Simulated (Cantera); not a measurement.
Input (Python, Cantera) and output of one run.

```python
import numpy as np
import cantera as ct

gas_names = """
    F FO FO2 F2 F2O FS2F,fluorodisu H HF HNO HNO2 HNO3 HOF HO2 HSO3F H2 H2F2 H2O H2O2 H2S H2SO4 H3F3
    H4F4 H5F5 H6F6 H7F7 N NF NF2 NF3 NH NH2 NH3 NH2OH NO NO2 NO3 N2 N2H2 N2H4 N2O O OH O2 O3 S SF SF2
    SF3 SF4 SF5 SF6 SH SN SO SOF2 SO2 SO2F2 SO3 S2 S2F2,thiothiony S2O S8
""".split()
cond_names = """
    H2O(s) H2O(L) H2SO4(L) S(cr1) S(cr2) S(L)
""".split()


def load(file, names, dense=False):
    # The tables refer to 1 bar. Condensed volumes are neglected.
    table = {s.name: s for s in ct.Species.list_from_file(file)}
    out = []
    for n in names:
        d = dict(table[n].input_data)
        d["thermo"] = dict(d["thermo"], **{"reference-pressure": 1e5})
        if dense:
            d["equation-of-state"] = {"model": "constant-volume", "density": "1e6 g/cm^3"}
        out.append(ct.Species.from_dict(d))
    return out


gas = ct.Solution(thermo="ideal-gas", species=load("nasa_gas.yaml", gas_names))
cond = {s.name: ct.Solution(thermo="fixed-stoichiometry", species=[s], name=s.name)
        for s in load("nasa_condensed.yaml", cond_names, dense=True)}
atoms = {
    'NF3': {'N': 1, 'F': 3},
    'O2': {'O': 2},
    'H2': {'H': 2},
    'SO2': {'S': 1, 'O': 2},
}
top_T = {}  # K; cautious upper limits of use, not melting points


def equilibrate(T, P, feed):
    n = {}
    for name, mol in feed.items():
        for a, k in atoms[name].items():
            n[a] = n.get(a, 0.0) + k * mol
    gas.TPX = T, P, n
    mass = sum(n.values()) * gas.mean_molecular_weight
    gas.equilibrate("TP")
    valid = [c for c in cond.values() if c.min_temp <= T <= top_T.get(c.name, c.max_temp)]
    mix = ct.Mixture([(gas, mass / gas.mean_molecular_weight)] + [(c, 0.0) for c in valid])
    mix.T, mix.P = T, P
    mix.equilibrate("TP", solver="vcs", rtol=1e-11, max_steps=5000)
    return mix


results = []
feed = {'NF3': 1, 'O2': 0.23, 'H2': 0.2, 'SO2': 0.61}  # mol
P = 100000  # Pa
for T in [2725, 2750, 2775, 2800, 2825, 2850, 2875, 2900, 2925, 2950, 2975, 3000, 3025, 3050]:
    mix = equilibrate(T, P, feed)
    results.append((T, P, feed, dict(zip(mix.species_names, mix.species_moles))))
    x = sorted(zip(gas.X, gas.species_names), reverse=True)
    print(f"T = {T:g} K  P = {P:g} Pa  gas = {mix.phase_moles(0):.4g} mol")
    print("   x: " + "  ".join(f"{s} {v:.3e}" for v, s in x if v > 1e-06))
    print("   condensed (mol): " + ("  ".join(f"{mix.phase(i).name} {mix.phase_moles(i):.4g}"
          for i in range(1, mix.n_phases) if mix.phase_moles(i) > 1e-12) or "none"))
```

Result:

```
T = 2725 K  P = 100000 Pa  gas = 4.367 mol
   x: F 5.890e-01  SO2 1.260e-01  N2 1.114e-01  HF 9.158e-02  O2 5.273e-02  SO 1.012e-02  O 9.209e-03  NO 6.222e-03  SOF2 1.367e-03  SF2 1.192e-03  SF 6.863e-04  S 1.865e-04  F2 1.072e-04  FO 9.903e-05  SF3 3.858e-05  SO3 3.720e-05  SO2F2 3.550e-05  OH 8.064e-06  S2 3.191e-06  NO2 2.248e-06  H 2.165e-06  SF4 1.648e-06  FO2 1.230e-06  S2O 1.135e-06
   condensed (mol): none
T = 2750 K  P = 100000 Pa  gas = 4.374 mol
   x: F 5.887e-01  SO2 1.248e-01  N2 1.111e-01  HF 9.143e-02  O2 5.256e-02  SO 1.133e-02  O 1.019e-02  NO 6.435e-03  SOF2 1.150e-03  SF2 1.104e-03  SF 7.454e-04  S 2.338e-04  F2 9.993e-05  FO 9.976e-05  SO3 3.546e-05  SF3 3.193e-05  SO2F2 2.744e-05  OH 9.445e-06  S2 4.209e-06  H 2.745e-06  NO2 2.272e-06  S2O 1.387e-06  SF4 1.192e-06  FO2 1.190e-06
   condensed (mol): none
T = 2775 K  P = 100000 Pa  gas = 4.382 mol
   x: F 5.882e-01  SO2 1.234e-01  N2 1.108e-01  HF 9.127e-02  O2 5.242e-02  SO 1.263e-02  O 1.126e-02  NO 6.653e-03  SF2 1.021e-03  SOF2 9.676e-04  SF 8.064e-04  S 2.913e-04  FO 1.005e-04  F2 9.328e-05  SO3 3.380e-05  SF3 2.644e-05  SO2F2 2.127e-05  OH 1.104e-05  S2 5.500e-06  H 3.466e-06  NO2 2.297e-06  S2O 1.682e-06  FO2 1.153e-06  NF 1.010e-06
   condensed (mol): none
T = 2800 K  P = 100000 Pa  gas = 4.389 mol
   x: F 5.876e-01  SO2 1.219e-01  N2 1.105e-01  HF 9.112e-02  O2 5.231e-02  SO 1.403e-02  O 1.242e-02  NO 6.875e-03  SF2 9.432e-04  SF 8.692e-04  SOF2 8.152e-04  S 3.607e-04  FO 1.012e-04  F2 8.713e-05  SO3 3.220e-05  SF3 2.191e-05  SO2F2 1.654e-05  OH 1.287e-05  S2 7.122e-06  H 4.359e-06  NO2 2.323e-06  S2O 2.024e-06  N 1.163e-06  FO2 1.118e-06  NF 1.068e-06
   condensed (mol): none
T = 2825 K  P = 100000 Pa  gas = 4.397 mol
   x: F 5.869e-01  SO2 1.202e-01  N2 1.102e-01  HF 9.095e-02  O2 5.224e-02  SO 1.553e-02  O 1.368e-02  NO 7.102e-03  SF 9.334e-04  SF2 8.704e-04  SOF2 6.873e-04  S 4.441e-04  FO 1.020e-04  F2 8.146e-05  SO3 3.065e-05  SF3 1.817e-05  OH 1.496e-05  SO2F2 1.288e-05  S2 9.141e-06  H 5.460e-06  S2O 2.418e-06  NO2 2.350e-06  N 1.395e-06  NF 1.127e-06  FO2 1.085e-06  SN 1.012e-06
   condensed (mol): none
T = 2850 K  P = 100000 Pa  gas = 4.405 mol
   x: F 5.862e-01  SO2 1.183e-01  N2 1.098e-01  HF 9.078e-02  O2 5.218e-02  SO 1.712e-02  O 1.505e-02  NO 7.333e-03  SF 9.988e-04  SF2 8.023e-04  SOF2 5.798e-04  S 5.437e-04  FO 1.027e-04  F2 7.621e-05  SO3 2.917e-05  OH 1.736e-05  SF3 1.508e-05  S2 1.163e-05  SO2F2 1.006e-05  H 6.813e-06  S2O 2.867e-06  NO2 2.377e-06  N 1.668e-06  SN 1.228e-06  NF 1.189e-06  FO2 1.054e-06
   condensed (mol): none
T = 2875 K  P = 100000 Pa  gas = 4.414 mol
   x: F 5.853e-01  SO2 1.164e-01  N2 1.095e-01  HF 9.060e-02  O2 5.215e-02  SO 1.881e-02  O 1.653e-02  NO 7.567e-03  SF 1.065e-03  SF2 7.387e-04  S 6.617e-04  SOF2 4.894e-04  FO 1.034e-04  F2 7.135e-05  SO3 2.773e-05  OH 2.009e-05  S2 1.468e-05  SF3 1.251e-05  H 8.469e-06  SO2F2 7.875e-06  S2O 3.377e-06  NO2 2.405e-06  N 1.988e-06  SN 1.482e-06  NF 1.252e-06  FO2 1.024e-06
   condensed (mol): none
T = 2900 K  P = 100000 Pa  gas = 4.423 mol
   x: F 5.843e-01  SO2 1.142e-01  N2 1.091e-01  HF 9.040e-02  O2 5.212e-02  SO 2.059e-02  O 1.813e-02  NO 7.806e-03  SF 1.132e-03  S 8.010e-04  SF2 6.794e-04  SOF2 4.134e-04  FO 1.041e-04  F2 6.685e-05  SO3 2.634e-05  OH 2.321e-05  S2 1.837e-05  H 1.049e-05  SF3 1.039e-05  SO2F2 6.175e-06  S2O 3.949e-06  NO2 2.433e-06  N 2.362e-06  SN 1.779e-06  NF 1.317e-06
   condensed (mol): none
T = 2925 K  P = 100000 Pa  gas = 4.432 mol
   x: F 5.832e-01  SO2 1.119e-01  N2 1.088e-01  HF 9.020e-02  O2 5.211e-02  SO 2.246e-02  O 1.985e-02  NO 8.047e-03  SF 1.198e-03  S 9.644e-04  SF2 6.241e-04  SOF2 3.493e-04  FO 1.048e-04  F2 6.268e-05  OH 2.674e-05  SO3 2.500e-05  S2 2.280e-05  H 1.295e-05  SF3 8.636e-06  SO2F2 4.852e-06  S2O 4.586e-06  N 2.797e-06  NO2 2.461e-06  SN 2.123e-06  NF 1.384e-06
   condensed (mol): none
T = 2950 K  P = 100000 Pa  gas = 4.443 mol
   x: F 5.820e-01  SO2 1.095e-01  N2 1.084e-01  HF 8.999e-02  O2 5.211e-02  SO 2.441e-02  O 2.171e-02  NO 8.291e-03  SF 1.265e-03  S 1.155e-03  SF2 5.726e-04  SOF2 2.953e-04  FO 1.054e-04  F2 5.880e-05  OH 3.074e-05  S2 2.808e-05  SO3 2.370e-05  H 1.592e-05  SF3 7.178e-06  S2O 5.291e-06  SO2F2 3.818e-06  N 3.303e-06  SN 2.521e-06  NO2 2.489e-06  NF 1.453e-06
   condensed (mol): none
T = 2975 K  P = 100000 Pa  gas = 4.453 mol
   x: F 5.807e-01  N2 1.080e-01  SO2 1.069e-01  HF 8.976e-02  O2 5.210e-02  SO 2.643e-02  O 2.370e-02  NO 8.537e-03  S 1.376e-03  SF 1.330e-03  SF2 5.248e-04  SOF2 2.496e-04  FO 1.060e-04  F2 5.520e-05  OH 3.525e-05  S2 3.431e-05  SO3 2.244e-05  H 1.952e-05  S2O 6.062e-06  SF3 5.968e-06  N 3.890e-06  SO2F2 3.009e-06  SN 2.979e-06  NO2 2.517e-06  NF 1.523e-06
   condensed (mol): none
T = 3000 K  P = 100000 Pa  gas = 4.465 mol
   x: F 5.794e-01  N2 1.076e-01  SO2 1.042e-01  HF 8.952e-02  O2 5.209e-02  SO 2.853e-02  O 2.584e-02  NO 8.785e-03  S 1.632e-03  SF 1.395e-03  SF2 4.804e-04  SOF2 2.111e-04  FO 1.066e-04  F2 5.185e-05  S2 4.160e-05  OH 4.033e-05  H 2.385e-05  SO3 2.122e-05  S2O 6.900e-06  SF3 4.964e-06  N 4.568e-06  SN 3.501e-06  NO2 2.544e-06  SO2F2 2.375e-06  NF 1.595e-06
   condensed (mol): none
T = 3025 K  P = 100000 Pa  gas = 4.477 mol
   x: F 5.779e-01  N2 1.072e-01  SO2 1.014e-01  HF 8.927e-02  O2 5.207e-02  SO 3.068e-02  O 2.813e-02  NO 9.034e-03  S 1.925e-03  SF 1.458e-03  SF2 4.393e-04  SOF2 1.786e-04  FO 1.072e-04  S2 5.007e-05  F2 4.873e-05  OH 4.605e-05  H 2.904e-05  SO3 2.004e-05  S2O 7.803e-06  N 5.349e-06  SF3 4.129e-06  SN 4.095e-06  NO2 2.571e-06  SO2F2 1.877e-06  NF 1.669e-06
   condensed (mol): none
T = 3050 K  P = 100000 Pa  gas = 4.49 mol
   x: F 5.763e-01  N2 1.067e-01  SO2 9.849e-02  HF 8.900e-02  O2 5.204e-02  SO 3.288e-02  O 3.058e-02  NO 9.283e-03  S 2.259e-03  SF 1.519e-03  SF2 4.012e-04  SOF2 1.510e-04  FO 1.076e-04  S2 5.982e-05  OH 5.245e-05  F2 4.583e-05  H 3.525e-05  SO3 1.889e-05  S2O 8.767e-06  N 6.247e-06  SN 4.766e-06  SF3 3.436e-06  NO2 2.596e-06  NF 1.744e-06  SO2F2 1.485e-06
   condensed (mol): none
```

Equilibrium computed with Cantera from the NASA thermochemical tables; the gas is ideal and each condensed phase is pure. The tables' values for SOF2, SF3 are old estimates; treat these amounts as uncertain.
